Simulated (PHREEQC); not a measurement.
PHREEQC input (ion-association model, wateq4f.dat):

```
SOLUTION 1
  temp 25
  units mol/kgw
  pH 7 charge
  Cl 0.129
  S(6) 0.0053
  Zn 0.0053
  Cu(2) 0.019
END
```

Output (species under 1e-08 mol/kgw left out):

```
Initial solution 1.

-----------------------------Solution composition------------------------------

	Elements           Molality       Moles

	Cl                1.290e-01   1.290e-01
	Cu(2)             1.900e-02   1.900e-02
	S(6)              5.300e-03   5.300e-03
	Zn                5.300e-03   5.300e-03

----------------------------Description of solution----------------------------

                                       pH  =   1.151      Charge balance
                                       pe  =   4.000
                        Activity of water  =   0.996
                 Ionic strength (mol/kgw)  =   1.545e-01
                       Mass of water (kg)  =   1.000e+00
                 Total alkalinity (eq/kg)  =  -9.100e-02
                       Temperature (°C)  =  25.00
                  Electrical balance (eq)  =   4.547e-17
 Percent error, 100*(Cat-|An|)/(Cat+|An|)  =   0.00
                               Iterations  =   8
                                  Total H  = 1.111034e+02
                                  Total O  = 5.552742e+01

----------------------------Distribution of species----------------------------

                                               Log       Log       Log    mole V
   Species          Molality    Activity  Molality  Activity     Gamma  cm³/mol

   H+              8.748e-02   7.066e-02    -1.058    -1.151    -0.093      0.00
   H2O             5.551e+01   9.959e-01     1.744    -0.002     0.000     18.07
Cl            1.290e-01
   Cl-             1.263e-01   9.236e-02    -0.899    -1.034    -0.136     (0)
   CuCl+           1.968e-03   1.451e-03    -2.706    -2.838    -0.132     (0)
   ZnCl+           5.443e-04   4.015e-04    -3.264    -3.396    -0.132     (0)
   CuCl2           6.947e-05   7.199e-05    -4.158    -4.143     0.015     (0)
   ZnCl2           3.748e-05   3.883e-05    -4.426    -4.411     0.015     (0)
   ZnCl3-          5.456e-06   4.024e-06    -5.263    -5.395    -0.132     (0)
   ZnCl4-2         5.721e-07   1.863e-07    -6.243    -6.730    -0.487     (0)
   CuCl3-          3.199e-08   2.359e-08    -7.495    -7.627    -0.132     (0)
Cu(2)         1.900e-02
   Cu+2            1.652e-02   5.838e-03    -1.782    -2.234    -0.452     (0)
   CuCl+           1.968e-03   1.451e-03    -2.706    -2.838    -0.132     (0)
   CuSO4           4.406e-04   4.566e-04    -3.356    -3.340     0.015     (0)
   CuCl2           6.947e-05   7.199e-05    -4.158    -4.143     0.015     (0)
   CuCl3-          3.199e-08   2.359e-08    -7.495    -7.627    -0.132     (0)
S(6)          5.300e-03
   HSO4-           3.524e-03   2.631e-03    -2.453    -2.580    -0.127     (0)
   SO4-2           1.193e-03   3.830e-04    -2.923    -3.417    -0.493     (0)
   CuSO4           4.406e-04   4.566e-04    -3.356    -3.340     0.015     (0)
   ZnSO4           1.400e-04   1.450e-04    -3.854    -3.839     0.015     (0)
   Zn(SO4)2-2      1.367e-06   4.515e-07    -5.864    -6.345    -0.481     (0)
Zn            5.300e-03
   Zn+2            4.571e-03   1.615e-03    -2.340    -2.792    -0.452     (0)
   ZnCl+           5.443e-04   4.015e-04    -3.264    -3.396    -0.132     (0)
   ZnSO4           1.400e-04   1.450e-04    -3.854    -3.839     0.015     (0)
   ZnCl2           3.748e-05   3.883e-05    -4.426    -4.411     0.015     (0)
   ZnCl3-          5.456e-06   4.024e-06    -5.263    -5.395    -0.132     (0)
   Zn(SO4)2-2      1.367e-06   4.515e-07    -5.864    -6.345    -0.481     (0)
   ZnCl4-2         5.721e-07   1.863e-07    -6.243    -6.730    -0.487     (0)

------------------------------Saturation indices-------------------------------

  Phase               SI** log IAP   log K(298 K,   1 atm)

  Antlerite       -13.81     -5.52    8.29  Cu3(OH)4SO4
  Atacamite        -9.39     -2.05    7.34  Cu2(OH)3Cl
  Bianchite        -4.45     -6.22   -1.76  ZnSO4:6H2O
  Brochantite     -20.80     -5.46   15.34  Cu4(OH)6SO4
  Chalcanthite     -3.02     -5.66   -2.64  CuSO4:5H2O
  Cu(OH)2          -8.58      0.06    8.64  Cu(OH)2
  CuOCuSO4        -17.11     -5.58   11.53  CuO:CuSO4
  CuSO4            -8.66     -5.65    3.01  CuSO4
  Goslarite        -4.26     -6.22   -1.96  ZnSO4:7H2O
  H2(g)           -10.30    -13.45   -3.15  H2
  H2O(g)           -1.51     -0.00    1.51  H2O
  Langite         -22.25     -5.46   16.79  Cu4(OH)6SO4:H2O
  Melanothallite   -8.03     -4.30    3.73  CuCl2
  O2(g)           -62.59    -65.48   -2.89  O2
  Tenorite         -7.55      0.07    7.62  CuO
  Zincite(c)      -11.63     -0.49   11.14  ZnO
  Zincosite        -9.22     -6.21    3.01  ZnSO4
  Zn(OH)2-a       -12.94     -0.49   12.45  Zn(OH)2
  Zn(OH)2-b       -12.24     -0.49   11.75  Zn(OH)2
  Zn(OH)2-c       -12.69     -0.49   12.20  Zn(OH)2
  Zn(OH)2-e       -11.99     -0.49   11.50  Zn(OH)2
  Zn(OH)2-g       -12.20     -0.49   11.71  Zn(OH)2
  Zn2(OH)2SO4     -14.20     -6.70    7.50  Zn2(OH)2SO4
  Zn2(OH)3Cl      -18.37     -3.17   15.20  Zn2(OH)3Cl
  Zn3O(SO4)2      -31.93    -12.91   19.02  ZnO:2ZnSO4
  Zn4(OH)6SO4     -36.09     -7.69   28.40  Zn4(OH)6SO4
  Zn5(OH)8Cl2     -45.34     -6.84   38.50  Zn5(OH)8Cl2
  ZnCl2           -11.89     -4.86    7.03  ZnCl2
  ZnMetal         -36.55    -10.79   25.76  Zn
  ZnO(a)          -11.80     -0.49   11.31  ZnO
  ZnSO4:H2O        -5.64     -6.21   -0.57  ZnSO4:H2O

**For a gas, SI = log10(fugacity). Fugacity = pressure * phi / 1 atm.
  For ideal gases, phi = 1.
```

Precipitation was switched off in this run. Rows of some solids may be left out of the saturation table. The pe isn't typed and stays at its default of 4, so the indices of metals, sulfur and redox gases mean little.
